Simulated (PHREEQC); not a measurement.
Part of a PHREEQC output (ion-association model, wateq4f.dat) (species under 1e-09 mol/kgw left out):

```
Initial solution 1.

-----------------------------Solution composition------------------------------

	Elements           Molality       Moles

	Al                2.900e-03   2.900e-03
	N(5)              8.700e-03   8.700e-03

----------------------------Description of solution----------------------------

                                       pH  =   3.481      Charge balance
                                       pe  =   4.000
                        Activity of water  =   1.000
                 Ionic strength (mol/kgw)  =   1.670e-02
                       Mass of water (kg)  =   1.000e+00
                 Total alkalinity (eq/kg)  =   3.966e-13
                       Temperature (°C)  =  55.00
                  Electrical balance (eq)  =   3.863e-12
 Percent error, 100*(Cat-|An|)/(Cat+|An|)  =   0.00
                               Iterations  =  11
                                  Total H  = 1.110132e+02
                                  Total O  = 5.553269e+01

----------------------------Distribution of species----------------------------

                                               Log       Log       Log    mole V
   Species          Molality    Activity  Molality  Activity     Gamma  cm³/mol

   H+              3.711e-04   3.306e-04    -3.430    -3.481    -0.050      0.00
   H2O             5.551e+01   9.998e-01     1.744    -0.000     0.000     18.28
Al            2.900e-03
   Al+3            2.570e-03   9.066e-04    -2.590    -3.043    -0.453     (0)
   AlOH+2          2.880e-04   1.710e-04    -3.541    -3.767    -0.226     (0)
   Al(OH)2+        4.141e-05   3.635e-05    -4.383    -4.439    -0.057     (0)
   Al(OH)3         9.733e-08   9.771e-08    -7.012    -7.010     0.002     (0)
   Al(OH)4-        1.200e-09   1.049e-09    -8.921    -8.979    -0.058     (0)
N(5)          8.700e-03
   NO3-            8.700e-03   7.546e-03    -2.060    -2.122    -0.062     (0)

------------------------------Saturation indices-------------------------------

  Phase               SI** log IAP   log K(328 K,   1 atm)

  Al(OH)3(a)       -1.62      7.40    9.02  Al(OH)3
  Boehmite          0.70      7.40    6.70  AlOOH
  Diaspore          2.17      7.40    5.23  AlOOH
  Gibbsite          0.82      7.40    6.58  Al(OH)3
  H2(g)           -14.96    -18.23   -3.27  H2
  H2O(g)           -0.80     -0.00    0.80  H2O
  O2(g)           -44.08    -47.12   -3.05  O2

**For a gas, SI = log10(fugacity). Fugacity = pressure * phi / 1 atm.
  For ideal gases, phi = 1.
```

Task: What share of the Al does its main species hold, and what mean charge does dissolved Al carry?

Result: Al+3 holds 89 % of the Al; over all its species the charge per Al is 2.87.

Precipitation was switched off in this run. Saturation is exceeded, for instance for Boehmite (slow to form), Gibbsite (slow to form); the values hold only as long as no solid forms. Complexes and solids missing from the database can't appear. Away from 25 °C the constants follow the database's enthalpies or fits; those with neither stay at their 25 °C values. Rows of some solids may be left out of the saturation table. The pe isn't typed and stays at its default of 4, so the indices of metals, sulfur and redox gases mean little. Solids whose constants lack an enthalpy keep their 25 °C log K in the table.
